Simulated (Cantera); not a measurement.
A perfectly stirred reactor is fed with 51.4 % CH₄, 47.8 % CO₂, 0.771 % N₂, at 2030 Torr; it is held at 1898 K, and followed from long to short residence time.

Model: GRI-Mech 3.0 (53 species, 325 reactions), integrated in Cantera.

Problem. Predict: x(CH₄) at τ = 1.90 s; x(CO₂) at τ = 1.90 s; x(CH₃) at τ = 1.90 s; x(CH₂O) at τ = 1.90 s; x(CH₄) at τ = 7.70 ms; x(CO₂) at τ = 7.70 ms; x(CH₃) at τ = 7.70 ms; x(CH₂O) at τ = 7.70 ms.

Solution. 
```json
{
  "x(CH₄) at τ = 1.90 s": "0.00642",
  "x(CO₂) at τ = 1.90 s": "0.00519",
  "x(CH₃) at τ = 1.90 s": "8.86e-5",
  "x(CH₂O) at τ = 1.90 s": "3.01e-7",
  "x(CH₄) at τ = 7.70 ms": "0.0576",
  "x(CO₂) at τ = 7.70 ms": "0.0864",
  "x(CH₃) at τ = 7.70 ms": "0.000949",
  "x(CH₂O) at τ = 7.70 ms": "9.80e-6"
}
```
